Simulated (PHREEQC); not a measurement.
Part of a PHREEQC output (ion-association model, phreeqc.dat) (species under 1e-09 mol/kgw left out):

```
Initial solution 1.

-----------------------------Solution composition------------------------------

	Elements           Molality       Moles

	Cl                4.800e-04   4.800e-04
	N(5)              9.100e-05   9.100e-05
	Pb                2.400e-04   2.400e-04

----------------------------Description of solution----------------------------

                                       pH  =   4.054      Charge balance
                                       pe  =   4.000
    Specific Conductance (µS/cm,  25°C)  = 104
                        Density (g/cm³)  =   0.99711
                               Volume (L)  =   1.00297
                        Activity of water  =   1.000
                 Ionic strength (mol/kgw)  =   8.025e-04
                       Mass of water (kg)  =   1.000e+00
                 Total alkalinity (eq/kg)  =  -9.100e-05
                       Temperature (°C)  =  25.00
                  Electrical balance (eq)  =   5.817e-13
 Percent error, 100*(Cat-|An|)/(Cat+|An|)  =   0.00
                               Iterations  =   6
                                  Total H  = 1.110125e+02
                                  Total O  = 5.550649e+01

----------------------------Distribution of species----------------------------

                                               Log       Log       Log    mole V
   Species          Molality    Activity  Molality  Activity     Gamma  cm³/mol

   H+              9.105e-05   8.830e-05    -4.041    -4.054    -0.013      0.00
   H2O             5.551e+01   1.000e+00     1.744    -0.000     0.000     18.07
Cl            4.800e-04
   Cl-             4.761e-04   4.610e-04    -3.322    -3.336    -0.014     18.07
   PbCl+           3.930e-06   3.806e-06    -5.406    -5.420    -0.014      7.95
   PbCl2           2.780e-09   2.781e-09    -8.556    -8.556     0.000     34.97
N(5)          9.100e-05
   NO3-            9.072e-05   8.783e-05    -4.042    -4.056    -0.014     29.49
   PbNO3+          2.782e-07   2.694e-07    -6.556    -6.570    -0.014     (0)
Pb            2.400e-04
   Pb+2            2.357e-04   2.074e-04    -3.628    -3.683    -0.056    -15.56
   PbCl+           3.930e-06   3.806e-06    -5.406    -5.420    -0.014      7.95
   PbNO3+          2.782e-07   2.694e-07    -6.556    -6.570    -0.014     (0)
   PbOH+           4.728e-08   4.579e-08    -7.325    -7.339    -0.014     (0)
   PbCl2           2.780e-09   2.781e-09    -8.556    -8.556     0.000     34.97

------------------------------Saturation indices-------------------------------

  Phase               SI** log IAP   log K(298 K,   1 atm)

  H2(g)           -16.16    -19.26   -3.10  H2
  H2O(g)           -1.50     -0.00    1.50  H2O
  O2(g)           -50.97    -53.86   -2.89  O2
  Pb(OH)2          -3.73      4.42    8.15  Pb(OH)2

**For a gas, SI = log10(fugacity). Fugacity = pressure * phi / 1 atm.
  For ideal gases, phi = 1.
```

Question: What share of the Pb does its main species hold, and what mean charge does dissolved Pb carry?

Answer: Pb+2 holds 98 % of the Pb; over all its species the charge per Pb is 1.98.

This is a speciation only: nothing precipitates in the calculation. Complexes and solids missing from the database can't appear. Rows of some solids may be left out of the saturation table. The pe isn't typed and stays at its default of 4, so the indices of metals, sulfur and redox gases mean little.
